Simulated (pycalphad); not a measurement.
Source of the numbers: pycalphad with the COST 507 light-alloy database (1999); pressure 1 atm. The database dates from 1999; later assessments differ in places, in temperatures and in the compounds included. The system is extrapolated from its subsystems; higher-order compounds may be missing. Phase fractions are per mole of atoms.

Give the equilibrium state of Mg-0.82Si-0.9Mn (at.%) at 302 °C.


```
T = 575.00 K, P = 101325 Pa, N = 1 mol of atoms
G = -21890 J/mol, H = 6796 J/mol, S = 49.89 J/(mol K)  (SER reference)
chemical potentials (J/mol): Mg -21395, Si -73050, Mn -29278
phase             fraction      x(Mg)      x(Si)      x(Mn)
HCP_A3              0.9772     0.9999   5.82e-09   9.48e-05
MN5SI3              0.0143       none     0.3750     0.6250
MG2SI               0.0086     0.6667     0.3333       none
```

Give the equilibrium state of Mg-0.82Si-0.9Mn (at.%) at 777 °C.


```
T = 1050.00 K, P = 101325 Pa, N = 1 mol of atoms
G = -51556 J/mol, H = 30628 J/mol, S = 78.27 J/(mol K)  (SER reference)
chemical potentials (J/mol): Mg -51085, Si -101449, Mn -57518
phase             fraction      x(Mg)      x(Si)      x(Mn)
LIQUID              0.9984     0.9844     0.0076     0.0080
MN5SI3              0.0016       none     0.3750     0.6250
```

Database names, with the compositions (at.%) that they take in these runs: MN5SI3: Mn 62 Si 37; MG2SI: Mg 67 Si 33. HCP_A3 is hcp. An entry "none" or "no" means that the model of the phase leaves that element out.
